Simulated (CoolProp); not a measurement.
The fluid at 298.15 K and 2.65 MPa is throttled through a valve to 0.913 MPa with no heat exchange. The same conditions are run with several fluids, on thermodynamics alone (safety and materials aside).

Values from CoolProp's reference Helmholtz-energy equation of state of each fluid (isopentane: Lemmon 2006; carbonyl sulfide: Lemmon 2006; n-octane: Beckmüller 2019; n-perfluoropentane: Gao 2022; cyclopropane: Polt 1992). The equations of Platzer and Polt are older, rougher fits.

```csv
fluid,temperature change (K),final phase,final density (kg/m³)
isopentane,___,liquid,615
carbonyl sulfide,___,"two-phase, vapour fraction 0.068",288
n-octane,___,liquid,699
n-perfluoropentane,___,liquid,___
cyclopropane,+0.3,liquid,619
```

### Question
Fill in the missing entries.

### Answer

- isopentane, temperature change (K): +0.6
- carbonyl sulfide, temperature change (K): -13.1
- n-octane, temperature change (K): +0.7
- n-perfluoropentane, temperature change (K): +0.4
- n-perfluoropentane, final density (kg/m³): 1610
